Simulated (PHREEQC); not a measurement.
Predominance of Ca at 25 °C: total Ca 3e-05 mol/kgw, in an inert sodium salt; pH is set by adding NaOH or an inert acid, and the ionic strength runs from 0.010 to 0.63 mol/kgw over the map. No CO2 enters from the air. The second axis is log10 of total P in mol/kgw; Ca is present as Ca, under 0.21 atm of O2. The run lets Portlandite, Hydroxyapatite precipitate or redissolve, and no other solid.  Each point names the form that holds most of the Ca.

Computed with PHREEQC (ion-association model, wateq4f.dat).

```
log total P | pH from 1 to 13 in steps of 1
  -1.2 | AAAAAACBBBBBB
  -1.7 | AAAAAAABBBBBB
  -2.2 | AAAAAAABBBBBB
  -2.7 | AAAAAAABBBBBB
  -3.2 | AAAAAAAABBBBB
  -3.7 | AAAAAAAABBBBB
  -4.2 | AAAAAAAABBBBB
  -4.7 | AAAAAAAAABBBB
  -5.2 | AAAAAAAAAAAAA
  -5.7 | AAAAAAAAAAAAA
  -6.2 | AAAAAAAAAAAAA
  -6.7 | AAAAAAAAAAAAA
  -7.2 | AAAAAAAAAAAAA
```

Key: A = Ca+2, B = Hydroxyapatite (solid), C = CaHPO4 (aq).

Phases and species missing from the database can't appear, and slow reactions may keep a real system off this map. H3PO4, which wateq4f.dat lacks, is added to it with the constant of phreeqc.dat.
